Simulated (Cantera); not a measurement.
## Premixed flame

A freely propagating, adiabatic, planar premixed flame of 6.45 % C2H6, 16.1 % O2, 77.4 % N2, equivalence ratio 1.4, unburnt at 575 K and 0.590 bar; mixture-averaged transport, grid criteria slope 0.08 and curve 0.16, no radiation.

Cantera simulation using GRI-Mech 3.0 (53 species, 325 reactions); the numbers are that mechanism's predictions, not measurements. Burning velocities carry a grid error of a few per cent, more on coarse grids.

```csv
z (mm),T (K),u (m/s),x C2H6,x O2,x N2O,x C2H,x HO2,x HCO
-2.29,576,0.675,0.0643,0.161,<1e-8,<1e-8,5.65e-7,<1e-8
-1.53,580,0.683,0.0639,0.159,<1e-8,<1e-8,3.06e-6,<1e-8
-1.15,595,0.705,0.0633,0.157,<1e-8,<1e-8,1.37e-5,<1e-8
-0.765,680,0.818,0.0602,0.149,<1e-8,<1e-8,8.87e-5,<1e-8
-0.382,1054,1.31,0.0398,0.111,<1e-8,<1e-8,0.000298,6.71e-7
-0.191,1394,1.77,0.0162,0.0733,<1e-8,3.98e-8,0.000182,1.40e-5
0,1706,2.21,0.00121,0.0344,1.41e-8,1.42e-6,5.55e-5,3.72e-5
0.191,1865,2.43,9.58e-6,0.0120,1.46e-8,2.89e-6,6.48e-6,1.66e-5
0.382,1918,2.49,9.30e-8,0.00385,1.21e-8,1.28e-6,1.03e-6,3.98e-6
0.765,1941,2.51,<1e-8,0.000607,<1e-8,1.29e-7,1.56e-7,3.14e-7
1.53,1953,2.52,<1e-8,0.000231,<1e-8,<1e-8,7.49e-8,9.59e-8
3.06,1966,2.54,<1e-8,0.000157,<1e-8,<1e-8,5.28e-8,7.79e-8
6.12,1981,2.55,<1e-8,8.80e-5,<1e-8,<1e-8,3.09e-8,5.89e-8
```
x: mole fraction of selected species; z is measured from the peak of heat release.

The laminar burning velocity is 67.1 cm/s, the thermal thickness is 0.765 mm and the peak x(C2H) is 3.01e-6. The peak x(HO2) comes out as 0.000305, the peak x(HCO) is 3.74e-5 and the grid points comes out as 145.
